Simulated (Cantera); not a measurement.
A perfectly stirred reactor is fed with C2H4 : O2 : N2 = 0.006 : 0.0089 : 1 (molar parts), equivalence ratio 2.0, at 7500 Torr; it is held at 1050 K, and followed from long to short residence time.

Cantera simulation using GRI-Mech 3.0 (53 species, 325 reactions); the numbers are that mechanism's predictions, not measurements. GRI-Mech 3.0 was tuned for natural gas; its chemistry of ethylene as a main component is partial and can be far from experiment.

| quantity | before | after |
|---|---|---|
| x(C2H4) at τ = 8.70 s | 0.000751 | 0.000589 |
| x(O2) at τ = 8.70 s | 0.000140 | 0.000589 |
| x(CH2CO) at τ = 8.70 s | 2.95e-5 | 2.40e-5 |
| x(HCO) at τ = 8.70 s | 1.42e-10 | 1.09e-9 |
| x(H) at τ = 8.70 s | 3.14e-8 | 4.24e-7 |
| x(C2H4) at τ = 0.120 s | 0.00160 | 0.00220 |
| x(O2) at τ = 0.120 s | 0.00108 | 0.00320 |
| x(CH2CO) at τ = 0.120 s | 0.000127 | 0.000149 |
| x(HCO) at τ = 0.120 s | 6.16e-9 | 3.78e-8 |
| x(H) at τ = 0.120 s | 2.28e-7 | 1.99e-6 |

### Question
Name the change that produced these shifts.
(A) temperature 1050 to 948 K
(B) C2H4 0.006 to 0.00078 parts
(C) pressure from 7500 Torr to 668 Torr
(D) C2H4 0.006 to 0.016 parts

### Answer
C, pressure from 7500 Torr to 668 Torr
